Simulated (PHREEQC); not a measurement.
Part of a PHREEQC output (ion-association model, wateq4f.dat) (species under 1e-09 mol/kgw left out):

```
Initial solution 1.

-----------------------------Solution composition------------------------------

	Elements           Molality       Moles

	Cl                9.500e-03   9.500e-03
	Li                9.500e-03   9.500e-03
	Ni                7.700e-02   7.700e-02
	S(6)              7.700e-02   7.700e-02

----------------------------Description of solution----------------------------

                                       pH  =   6.150      Charge balance
                                       pe  =   4.000
                        Activity of water  =   0.998
                 Ionic strength (mol/kgw)  =   1.851e-01
                       Mass of water (kg)  =   1.000e+00
                 Total alkalinity (eq/kg)  =   2.839e-16
                       Temperature (°C)  =  16.00
                  Electrical balance (eq)  =   2.503e-13
 Percent error, 100*(Cat-|An|)/(Cat+|An|)  =   0.00
                               Iterations  =   7
                                  Total H  = 1.110124e+02
                                  Total O  = 5.581422e+01

----------------------------Distribution of species----------------------------

                                               Log       Log       Log    mole V
   Species          Molality    Activity  Molality  Activity     Gamma  cm³/mol

   H+              8.828e-07   7.087e-07    -6.054    -6.150    -0.095      0.00
   OH-             9.631e-09   6.899e-09    -8.016    -8.161    -0.145     (0)
   H2O             5.551e+01   9.976e-01     1.744    -0.001     0.000     18.04
Cl            9.500e-03
   Cl-             9.177e-03   6.616e-03    -2.037    -2.179    -0.142     (0)
   NiCl+           3.122e-04   2.351e-04    -3.506    -3.629    -0.123     (0)
   NiCl2           5.411e-06   5.647e-06    -5.267    -5.248     0.019     (0)
Li            9.500e-03
   Li+             8.966e-03   6.845e-03    -2.047    -2.165    -0.117     (0)
   LiSO4-          5.344e-04   3.990e-04    -3.272    -3.399    -0.127     (0)
Ni            7.700e-02
   Ni+2            4.401e-02   1.414e-02    -1.356    -1.849    -0.493     (0)
   NiSO4           3.258e-02   3.400e-02    -1.487    -1.468     0.019     (0)
   NiCl+           3.122e-04   2.351e-04    -3.506    -3.629    -0.123     (0)
   Ni(SO4)2-2      8.219e-05   2.641e-05    -4.085    -4.578    -0.493     (0)
   NiCl2           5.411e-06   5.647e-06    -5.267    -5.248     0.019     (0)
   NiOH+           1.901e-06   1.431e-06    -5.721    -5.844    -0.123     (0)
   Ni(OH)2         2.686e-09   2.803e-09    -8.571    -8.552     0.019     (0)
S(6)          7.700e-02
   SO4-2           4.372e-02   1.335e-02    -1.359    -1.874    -0.515     (0)
   NiSO4           3.258e-02   3.400e-02    -1.487    -1.468     0.019     (0)
   LiSO4-          5.344e-04   3.990e-04    -3.272    -3.399    -0.127     (0)
   Ni(SO4)2-2      8.219e-05   2.641e-05    -4.085    -4.578    -0.493     (0)
   HSO4-           1.033e-06   7.618e-07    -5.986    -6.118    -0.132     (0)

------------------------------Saturation indices-------------------------------

  Phase               SI** log IAP   log K(289 K,   1 atm)

  Bunsenite        -2.55     10.45   13.00  NiO
  H2(g)           -20.30    -23.41   -3.11  H2
  H2O(g)           -1.75     -0.00    1.75  H2O
  Morenosite       -1.30     -3.73   -2.43  NiSO4:7H2O
  Ni(OH)2           0.34     10.45   10.11  Ni(OH)2
  Ni4(OH)6SO4      -4.38     27.62   32.00  Ni4(OH)6SO4
  O2(g)           -45.74    -48.56   -2.82  O2
  Retgersite       -1.66     -3.73   -2.07  NiSO4:6H2O

**For a gas, SI = log10(fugacity). Fugacity = pressure * phi / 1 atm.
  For ideal gases, phi = 1.
```

Question: What share of the Li does its main species hold, and what mean charge does dissolved Li carry?

Answer: Li+ holds 94 % of the Li; over all its species the charge per Li is 0.89.

Precipitation was switched off in this run. In wateq4f.dat the enthalpy of Ni(OH)2 has the wrong sign, so its saturation index can't be trusted away from 25 °C. Rows of some solids may be left out of the saturation table. The pe isn't typed and stays at its default of 4, so the indices of metals, sulfur and redox gases mean little. Solids whose constants lack an enthalpy keep their 25 °C log K in the table.
